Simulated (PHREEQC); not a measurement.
PHREEQC input (ion-association model, phreeqc.dat):

```
SOLUTION 1
  temp 60
  units mmol/kgw
  pH 7 charge
END
USE solution 1
INCREMENTAL_REACTIONS true
KINETICS 1
  Quartz
    -formula SiO2
    -m0 0.076
    -parms 4.1 1
  -steps 20000 11700 18500 29400 46400 74000 117000 185000 294000 464000 740000 1.17e+06 1.85e+06 2.94e+06 4.64e+06 7.4e+06
  -cvode true
EQUILIBRIUM_PHASES 1
  CO2(g) -1.5 10
  O2(g) -0.68 10
SELECTED_OUTPUT 1
  -reset false
  -pH true
  -pe true
  -ionic_strength true
  -water true
  -kinetic_reactants Quartz
  -totals C Si C(-4) C(4)
  -molalities H+ H4SiO4 CO3-2 OH- O2 HCO3- CO2 (CO2)2 H3SiO4- H2SiO4-2
  -saturation_indices Quartz
PRINT
  -reset false
END
```

Selected output (columns that matter, 16 of 16 rows; time (s) added in front):

```
time (s)	pH	mu	Si	m_H4SiO4	si_Quartz	k_Quartz	dk_Quartz
20000	4.7871	1.641e-05	5.7387e-09	5.7385e-09	-4.722	0.076	-5.7387e-09
31700	4.7871	1.641e-05	9.0958e-09	9.0956e-09	-4.522	0.076	-3.3571e-09
50200	4.7871	1.641e-05	1.4404e-08	1.4404e-08	-4.3224	0.076	-5.3081e-09
79600	4.7871	1.641e-05	2.2839e-08	2.2839e-08	-4.1222	0.076	-8.4354e-09
126000	4.7871	1.641e-05	3.6152e-08	3.6151e-08	-3.9227	0.076	-1.3312e-08
200000	4.7871	1.641e-05	5.7381e-08	5.7379e-08	-3.7221	0.076	-2.1229e-08
317000	4.7871	1.641e-05	9.0942e-08	9.094e-08	-3.5221	0.076	-3.3561e-08
502000	4.7871	1.641e-05	1.44e-07	1.4399e-07	-3.3225	0.076	-5.3056e-08
796000	4.7871	1.641e-05	2.2829e-07	2.2828e-07	-3.1224	0.076	-8.4291e-08
1.26e+06	4.7871	1.641e-05	3.6126e-07	3.6125e-07	-2.923	0.076	-1.3297e-07
2e+06	4.7871	1.641e-05	5.7321e-07	5.7319e-07	-2.7225	0.075999	-2.1194e-07
3.17e+06	4.7871	1.641e-05	9.08e-07	9.0797e-07	-2.5228	0.075999	-3.3479e-07
5.02e+06	4.7871	1.641e-05	1.4366e-06	1.4366e-06	-2.3235	0.075999	-5.2862e-07
7.96e+06	4.7871	1.641e-05	2.2748e-06	2.2747e-06	-2.1239	0.075998	-8.3814e-07
1.26e+07	4.7871	1.641e-05	3.5928e-06	3.5927e-06	-1.9254	0.075996	-1.318e-06
2e+07	4.7871	1.641e-05	5.6829e-06	5.6827e-06	-1.7263	0.075994	-2.0901e-06
```

Species that the database lacks are ignored. Constants without temperature data keep their 25 °C values here.
